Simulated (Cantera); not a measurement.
An isothermal, constant-pressure homogeneous reactor starts with CH4 : H2O = 1 : 1.4 (molar parts), at 1673 K and 0.480 bar. Integrator tolerance rtol = 1e-08.

Cantera simulation using GRI-Mech 3.0 (53 species, 325 reactions); the numbers are that mechanism's predictions, not measurements.

What does this change do: H2O 1.4 to 9.5 parts?


| quantity | before | after |
|---|---|---|
| x(CH4) at 3.00 s | 0.0126 (gas-phase equilibrium 1.34e-7) | 0.000438 (gas-phase equilibrium 2.27e-10) |
| x(H2O) at 3.00 s | 0.142 (gas-phase equilibrium 0.0829) | 0.648 (gas-phase equilibrium 0.647) |
| x(C2H2) at 3.00 s | 0.0216 (gas-phase equilibrium 9.29e-12) | 1.06e-5 (gas-phase equilibrium <1e-12) |
| x(CH2O) at 3.00 s | 1.08e-7 (gas-phase equilibrium 3.07e-8) | 4.73e-8 (gas-phase equilibrium 2.59e-9) |
| x(H2O2) at 3.00 s | <1e-12 (gas-phase equilibrium <1e-12) | 1.14e-11 (gas-phase equilibrium 1.19e-11) |

What does this change do: temperature 1673 to 2125 K?


```tsv
quantity	before	after
x(CH4) at 3.00 s	0.0126 (gas-phase equilibrium 1.34e-7)	3.65e-9 (gas-phase equilibrium 4.30e-9)
x(H2O) at 3.00 s	0.142 (gas-phase equilibrium 0.0829)	0.0852 (gas-phase equilibrium 0.0852)
x(C2H2) at 3.00 s	0.0216 (gas-phase equilibrium 9.29e-12)	3.73e-12 (gas-phase equilibrium 4.39e-12)
x(CH2O) at 3.00 s	1.08e-7 (gas-phase equilibrium 3.07e-8)	2.93e-8 (gas-phase equilibrium 2.93e-8)
x(H2O2) at 3.00 s	<1e-12 (gas-phase equilibrium <1e-12)	2.06e-11 (gas-phase equilibrium 2.06e-11)
```

What does this change do: pressure from 0.480 bar to 1.01 bar?


```tsv
quantity	before	after
x(CH4) at 3.00 s	0.0126 (gas-phase equilibrium 1.34e-7)	0.0136 (gas-phase equilibrium 5.96e-7)
x(H2O) at 3.00 s	0.142 (gas-phase equilibrium 0.0829)	0.127 (gas-phase equilibrium 0.0829)
x(C2H2) at 3.00 s	0.0216 (gas-phase equilibrium 9.29e-12)	0.0137 (gas-phase equilibrium 4.14e-11)
x(CH2O) at 3.00 s	1.08e-7 (gas-phase equilibrium 3.07e-8)	1.17e-7 (gas-phase equilibrium 6.49e-8)
x(H2O2) at 3.00 s	<1e-12 (gas-phase equilibrium <1e-12)	<1e-12 (gas-phase equilibrium <1e-12)
```
